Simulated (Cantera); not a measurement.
## Stirred combustor or abatement burner

A perfectly stirred reactor is fed with C2H6 : O2 : N2 = 1 : 2.92 : 11 (molar parts), equivalence ratio 1.2, at 1580 Torr; it is adiabatic with a 675 K inlet, and is followed from long to short residence time, starting on the burning branch (τ in s: 0.064, 0.033, 0.017, 0.0091, 0.0048, 0.0025, 0.0013, 0.00068, 0.00036, 0.00019, 9.8e-05, 5.1e-05, 2.7e-05).

Computed with Cantera and GRI-Mech 3.0 (53 species, 325 reactions).

| τ (s) | T (K) | x C2H6 | x O2 | x NO2 | x N2O | x HCN | x C2H4 | x OH |
|---|---|---|---|---|---|---|---|---|
| 0.064 | 2427 | 1.13e-7 | 0.000716 | 6.98e-8 | 7.96e-8 | 9.49e-7 | 1.80e-7 | 0.00315 |
| 0.033 | 2422 | 2.15e-7 | 0.000855 | 7.11e-8 | 8.42e-8 | 1.54e-6 | 3.38e-7 | 0.00340 |
| 0.017 | 2414 | 4.08e-7 | 0.00109 | 7.26e-8 | 9.04e-8 | 2.32e-6 | 6.24e-7 | 0.00377 |
| 0.0091 | 2403 | 7.38e-7 | 0.00142 | 7.35e-8 | 9.72e-8 | 3.19e-6 | 1.08e-6 | 0.00425 |
| 0.0048 | 2387 | 1.34e-6 | 0.00191 | 7.30e-8 | 1.04e-7 | 4.15e-6 | 1.85e-6 | 0.00487 |
| 0.0025 | 2366 | 2.46e-6 | 0.00261 | 7.00e-8 | 1.09e-7 | 5.18e-6 | 3.11e-6 | 0.00559 |
| 0.0013 | 2340 | 4.48e-6 | 0.00352 | 6.43e-8 | 1.13e-7 | 6.27e-6 | 5.07e-6 | 0.00636 |
| 0.00068 | 2310 | 8.11e-6 | 0.00464 | 5.64e-8 | 1.14e-7 | 7.50e-6 | 8.11e-6 | 0.00708 |
| 0.00036 | 2277 | 1.46e-5 | 0.00597 | 4.78e-8 | 1.15e-7 | 9.08e-6 | 1.29e-5 | 0.00767 |
| 0.00019 | 2242 | 2.69e-5 | 0.00763 | 3.94e-8 | 1.15e-7 | 1.15e-5 | 2.10e-5 | 0.00806 |
| 9.8e-5 | 2203 | 5.27e-5 | 0.00998 | 3.14e-8 | 1.14e-7 | 1.56e-5 | 3.75e-5 | 0.00811 |
| 5.1e-5 | 2156 | 0.000111 | 0.0138 | 2.41e-8 | 1.13e-7 | 2.31e-5 | 7.62e-5 | 0.00755 |
| 2.7e-5 | 2071 | 0.000304 | 0.0229 | 1.59e-8 | 1.01e-7 | 3.59e-5 | 0.000233 | 0.00551 |
x: mole fraction; the columns are a selection and need not sum to one.
